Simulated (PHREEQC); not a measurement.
0.71 g of hydrous ferric oxide (600 m²/g; 0.2 weak and 0.005 strong sites per Fe, Dzombak-Morel constants, diffuse double layer) in 1 kg of water with 0.05 mol/kgw of an inert sodium salt and 2.5e-05 mol NaH2PO4, 0.00018 mol CaCl2 and 1.5e-05 mol CdCl2, at 25 °C; the pH is set by adding NaOH or the inert anion's acid. Oxygen alone is held at its pressure in air (log pO2 = -0.68). No CO2 enters from the air. Precipitation was switched off in this run.

The series has 17 steps of pH, from 3 to 9.

Computed with PHREEQC (ion-association model, wateq4f.dat).

**Question.** Near which pH is half of the Ca sorbed, and on which side is more sorbed?

**Answer.** Near pH 8.6, with more sorbed at higher pH.

**Question.** Near which pH is half of the Cd sorbed, and on which side is more sorbed?

**Answer.** Near pH 6.1, with more sorbed at higher pH.

H3PO4, which wateq4f.dat lacks, is added to it with the constant of phreeqc.dat. The database has no phosphate complexes of Cd. The oxide is taken as insoluble; below pH 4 it would dissolve.
